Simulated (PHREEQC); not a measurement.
0.02 g of hydrous ferric oxide (600 m²/g; 0.2 weak and 0.005 strong sites per Fe, Dzombak-Morel constants, diffuse double layer) in 1 kg of water with 0.01 mol/kgw of an inert sodium salt and 8.6e-06 mol NaAsO2, at 25 °C; the pH is set by adding NaOH or the inert anion's acid. The system is closed to oxygen. No CO2 enters from the air. Precipitation was switched off in this run.

Model: ion-association model, wateq4f.dat, run in PHREEQC.

**Question.** Predict As sorbed (%) at pH = 5, 7, 9, 9.5.

**Answer.** 
| pH | As sorbed (%) |
|---|---|
| 5 | 85.6 |
| 7 | 87.9 |
| 9 | 80.7 |
| 9.5 | 68.6 |
